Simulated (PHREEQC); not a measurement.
PHREEQC input (ion-association model, phreeqc.dat):

```
SOLUTION 1
  temp 25
  units mol/kgw
  pH 7 charge
  S(6) 0.21
  Cu(2) 0.21
  B 0.0001
  F 0.0004
END
```

Output (species under 1e-12 mol/kgw left out):

```
Initial solution 1.

-----------------------------Solution composition------------------------------

	Elements           Molality       Moles

	B                 1.000e-04   1.000e-04
	Cu(2)             2.100e-01   2.100e-01
	F                 4.000e-04   4.000e-04
	S(6)              2.100e-01   2.100e-01

----------------------------Description of solution----------------------------

                                       pH  =   4.022      Charge balance
                                       pe  =   4.000
    Specific Conductance (µS/cm,  25°C)  = 14488
                        Density (g/cm³)  =   1.02987
                               Volume (L)  =   1.00355
                        Activity of water  =   0.995
                 Ionic strength (mol/kgw)  =   3.979e-01
                       Mass of water (kg)  =   1.000e+00
                 Total alkalinity (eq/kg)  =  -4.000e-04
                       Temperature (°C)  =  25.00
                  Electrical balance (eq)  =  -4.612e-11
 Percent error, 100*(Cat-|An|)/(Cat+|An|)  =  -0.00
                               Iterations  =  27
                                  Total H  = 1.110132e+02
                                  Total O  = 5.634654e+01

----------------------------Distribution of species----------------------------

                                               Log       Log       Log    mole V
   Species          Molality    Activity  Molality  Activity     Gamma  cm³/mol

   H+              1.231e-04   9.504e-05    -3.910    -4.022    -0.112      0.00
   OH-             1.627e-10   1.059e-10    -9.788    -9.975    -0.186     -3.11
   H2O             5.551e+01   9.947e-01     1.744    -0.002     0.000     18.07
B             1.000e-04
   H3BO3           9.997e-05   1.096e-04    -4.000    -3.960     0.040     39.23
   BF2(OH)2-       1.805e-08   1.318e-08    -7.744    -7.880    -0.136     (0)
   BF(OH)3-        1.026e-08   7.494e-09    -7.989    -8.125    -0.136     (0)
   H2BO3-          9.081e-10   6.634e-10    -9.042    -9.178    -0.136     (0)
   BF3OH-          3.249e-10   2.373e-10    -9.488    -9.625    -0.136     (0)
   BF4-            2.173e-11   1.587e-11   -10.663   -10.799    -0.136     (0)
Cu(2)         2.100e-01
   CuSO4           1.104e-01   1.210e-01    -0.957    -0.917     0.040     13.09
   Cu+2            9.943e-02   2.654e-02    -1.002    -1.576    -0.574    -25.53
   CuF+            1.136e-04   8.298e-05    -3.945    -4.081    -0.136     (0)
   Cu2(OH)2+2      1.186e-05   3.376e-06    -4.926    -5.472    -0.546     (0)
   CuOH+           4.165e-06   2.778e-06    -5.380    -5.556    -0.176     (0)
   Cu(OH)2         5.542e-08   6.074e-08    -7.256    -7.217     0.040     (0)
F             4.000e-04
   F-              2.640e-04   1.718e-04    -3.578    -3.765    -0.186     -0.75
   CuF+            1.136e-04   8.298e-05    -3.945    -4.081    -0.136     (0)
   HF              2.235e-05   2.449e-05    -4.651    -4.611     0.040     12.50
   HF2-            2.210e-08   1.615e-08    -7.656    -7.792    -0.136     22.63
   BF2(OH)2-       1.805e-08   1.318e-08    -7.744    -7.880    -0.136     (0)
   BF(OH)3-        1.026e-08   7.494e-09    -7.989    -8.125    -0.136     (0)
   BF3OH-          3.249e-10   2.373e-10    -9.488    -9.625    -0.136     (0)
   BF4-            2.173e-11   1.587e-11   -10.663   -10.799    -0.136     (0)
S(6)          2.100e-01
   CuSO4           1.104e-01   1.210e-01    -0.957    -0.917     0.040     13.09
   SO4-2           9.929e-02   2.233e-02    -1.003    -1.651    -0.648     16.77
   HSO4-           2.825e-04   2.064e-04    -3.549    -3.685    -0.136     40.81

------------------------------Saturation indices-------------------------------

  Phase               SI** log IAP   log K(298 K,   1 atm)

  H2(g)           -16.09    -19.19   -3.10  H2
  H2O(g)           -1.51     -0.00    1.50  H2O
  O2(g)           -51.10    -54.00   -2.89  O2

**For a gas, SI = log10(fugacity). Fugacity = pressure * phi / 1 atm.
  For ideal gases, phi = 1.
```

Precipitation was switched off in this run. Real BF4- forms and hydrolyses slowly; the run takes it at equilibrium. Rows of some solids may be left out of the saturation table. The pe isn't typed and stays at its default of 4, so the indices of metals, sulfur and redox gases mean little.
